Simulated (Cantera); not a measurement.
A closed system holds: 1 mol SiC, 2.7 mol CO₂, 16 mol N₂, at 1700 K and 60.8 Torr.

Equilibrium computed with Cantera from the NASA thermochemical tables; the gas is ideal and each condensed phase is pure. Candidate condensed phases: C, Si, SiC, SiO₂, Si₂N₂O, Si₃N₄; 34 gas species. Mutual solubility and eutectic melting of coexisting phases are not modelled. The tables hold silica as quartz up to 1696 K and as liquid above; real silica turns to tridymite and cristobalite and melts near 1996 K. Equilibrium is a limit: real reactors are often held back by kinetics, nucleation or transport.

Base state: N₂ 0.806, CO 0.187, SiO 0.00759, CO₂ 2.46e-5 (mole fractions); condensed: SiO₂(condensed) + Si₂N₂O(s).

What changes in the equilibrium state with this change: temperature from 1700 K to 1125 K?


```tsv
species	before	after
N₂	0.806	0.825
CO	0.187	0.175
CO₂	2.46e-5	0.000145
SiO	0.00759	<1e-9
SiO₂(condensed), mol	0.750	0
Si₂N₂O(s), mol	0.0501	0
C(graphite), mol	0	0.303
SiO₂(β-quartz), mol	0	1.00
```
